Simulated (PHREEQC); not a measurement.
Predominance of Ca at 10 °C: total Ca 2e-06 mol/kgw, in an inert sodium salt; pH is set by adding NaOH or an inert acid, and the ionic strength runs from 0.0010 to 0.34 mol/kgw over the map. No CO2 enters from the air. The second axis is log10 of total F in mol/kgw; Ca is present as Ca, under 0.21 atm of O2. Solids allowed: Fluorite, Portlandite. Others were left out.  Each point names the form that holds most of the Ca.

Computed with PHREEQC (ion-association model, wateq4f.dat).

```
log total F | pH from 4 to 13 in steps of 0.75
    -1 | B B B B B B B B B B B B B
  -1.5 | B B B B B B B B B B B B B
    -2 | B B B B B B B B B B B B B
  -2.5 | A A A A A A A A A A A A A
    -3 | A A A A A A A A A A A A A
  -3.5 | A A A A A A A A A A A A C
    -4 | A A A A A A A A A A A A C
  -4.5 | A A A A A A A A A A A A C
    -5 | A A A A A A A A A A A A C
  -5.5 | A A A A A A A A A A A A C
    -6 | A A A A A A A A A A A A C
  -6.5 | A A A A A A A A A A A A C
    -7 | A A A A A A A A A A A A C
```

Key: A = Ca+2, B = Fluorite (solid), C = CaOH+.

Phases and species missing from the database can't appear, and slow reactions may keep a real system off this map. Away from 25 °C the constants follow the database's enthalpies or fits; those with neither stay at their 25 °C values.
